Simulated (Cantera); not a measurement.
A closed system holds: 1 mol C2F6, 0.035 mol H2, equilibrated at 2625 °C and 10000 Pa.

Cantera equilibrium calculation (NASA polynomials, part measured and part estimated; ideal gas, pure solids and liquids). Candidate condensed phases: C, C6H6, C7H8, C8H18; 95 gas species. The feed counts by its element totals alone. Gases not in the tables: C2F6 and larger saturated fluorocarbons. The numbers say what is thermodynamically allowed, not how fast it happens.

Base state: F 0.579, CF2 0.341, CF 0.0538, HF 0.0159, CF3 0.00494, CF4 0.00369, C3 0.00101, C 0.000186 (mole fractions); condensed: C(graphite).

Task: What changes in the equilibrium state with this change: C2F6 replaced by CF4?

Result: 
| species | before | after |
|---|---|---|
| F | 0.579 | 0.654 |
| CF2 | 0.341 | 0.276 |
| CF | 0.0538 | 0.0386 |
| HF | 0.0159 | 0.0227 |
| C5 | 1.35e-5 | 1.39e-6 |
| C3 | 0.00101 | 0.000260 |
| C2 | 0.000101 | 4.07e-5 |
| C(graphite), mol | 0.205 | 0 |

Task: What changes in the equilibrium state with this change: H2 from 0.035 to 0.065 mol?

Result: 
```csv
species,before,after
F,0.579,0.574
CF2,0.341,0.334
CF,0.0538,0.0533
HF,0.0159,0.0293
H,1.83e-5,3.41e-5
CF4,0.00369,0.00354
CF3,0.00494,0.00479
C2F2,0.000142,0.000139
"C(graphite), mol",0.205,0.229
```
